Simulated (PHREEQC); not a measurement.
Part of a PHREEQC output (ion-association model, wateq4f.dat) (species under 1e-09 mol/kgw left out):

```
Initial solution 1.

-----------------------------Solution composition------------------------------

	Elements           Molality       Moles

	Cl                3.500e-02   3.500e-02
	F                 3.800e-04   3.800e-04
	K                 1.900e-04   1.900e-04
	Rb                3.500e-02   3.500e-02

----------------------------Description of solution----------------------------

                                       pH  =   3.925      Charge balance
                                       pe  =   4.000
                        Activity of water  =   0.999
                 Ionic strength (mol/kgw)  =   3.533e-02
                       Mass of water (kg)  =   1.000e+00
                 Total alkalinity (eq/kg)  =  -1.900e-04
                       Temperature (°C)  =  30.00
                  Electrical balance (eq)  =   1.087e-13
 Percent error, 100*(Cat-|An|)/(Cat+|An|)  =   0.00
                               Iterations  =   8
                                  Total H  = 1.110126e+02
                                  Total O  = 5.550622e+01

----------------------------Distribution of species----------------------------

                                               Log       Log       Log    mole V
   Species          Molality    Activity  Molality  Activity     Gamma  cm³/mol

   H+              1.372e-04   1.189e-04    -3.863    -3.925    -0.062      0.00
   H2O             5.551e+01   9.988e-01     1.744    -0.001     0.000     18.09
Cl            3.500e-02
   Cl-             3.500e-02   2.918e-02    -1.456    -1.535    -0.079     (0)
F             3.800e-04
   F-              3.271e-04   2.724e-04    -3.485    -3.565    -0.079     (0)
   HF              5.276e-05   5.319e-05    -4.278    -4.274     0.004     (0)
   HF2-            6.918e-08   5.761e-08    -7.160    -7.239    -0.079     (0)
   H2F2            6.097e-09   6.146e-09    -8.215    -8.211     0.004     (0)
K             1.900e-04
   K+              1.900e-04   1.584e-04    -3.721    -3.800    -0.079     (0)
Rb            3.500e-02
   Rb+             3.500e-02   2.938e-02    -1.456    -1.532    -0.076     (0)

------------------------------Saturation indices-------------------------------

  Phase               SI** log IAP   log K(303 K,   1 atm)

  H2(g)           -15.85    -19.02   -3.17  H2
  H2O(g)           -1.38     -0.00    1.38  H2O
  O2(g)           -49.83    -52.75   -2.93  O2

**For a gas, SI = log10(fugacity). Fugacity = pressure * phi / 1 atm.
  For ideal gases, phi = 1.
```

Problem. What share of the F does its main species hold, and what mean charge does dissolved F carry?

Solution. F- holds 86 % of the F; over all its species the charge per F is -0.86.

This is a speciation only: nothing precipitates in the calculation. Rows of some solids may be left out of the saturation table. The pe isn't typed and stays at its default of 4, so the indices of metals, sulfur and redox gases mean little.
